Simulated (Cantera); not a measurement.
Source: NASA polynomial tables (part measured, part estimated), evaluated in Cantera. Values are per mole of reaction as written; species without (g) are pure solids or liquids, kept so even where they would boil at 1 bar.

**Question.** Between 300 and 1448 K, where is each reaction favourable under standard conditions?
- 5 O(g) + 2 CrN = Cr2O3 + 2 NO(g)
- 2 Cr2O3 + 2 N(g) + 3 H2(g) = 6 OH(g) + 2 Cr2N

**Answer.** 
- 5 O(g) + 2 CrN = Cr2O3 + 2 NO(g): ΔG° is -1850 kJ at 300 K and -1387 kJ at 1448 K; it stays negative (K > 1). ΔH° is -1987 kJ and ΔS° -414 J/K at 1448 K.
- 2 Cr2O3 + 2 N(g) + 3 H2(g) = 6 OH(g) + 2 Cr2N: ΔG° is 1198 kJ at 300 K and 807 kJ at 1448 K; it stays positive (K < 1). ΔH° is 1283 kJ and ΔS° 329 J/K at 1448 K.
